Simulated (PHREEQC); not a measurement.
2.4 g of hydrous ferric oxide (600 m²/g; 0.2 weak and 0.005 strong sites per Fe, Dzombak-Morel constants, diffuse double layer) in 1 kg of water with 0.3 mol/kgw of an inert sodium salt and 8.6e-06 mol/kgw NaAsO2, at 25 °C; the pH is set by adding NaOH or the inert anion's acid. The system is closed to oxygen. CO2 from the air is kept out. Precipitation was switched off in this run.

The numbers come from PHREEQC with the ion-association model, wateq4f.dat.

Problem. Predict surface charge σ (C/m²), surface potential ψ (mV) at pH = 3, 4, 6.5, 7, 9.

Solution. 
```tsv
pH	surface charge σ (C/m²)	surface potential ψ (mV)
3	0.367	125
4	0.349	123
6.5	0.106	65
7	0.066	46
9	-0.051	-38
```

The oxide is taken as insoluble; below pH 4 it would dissolve.
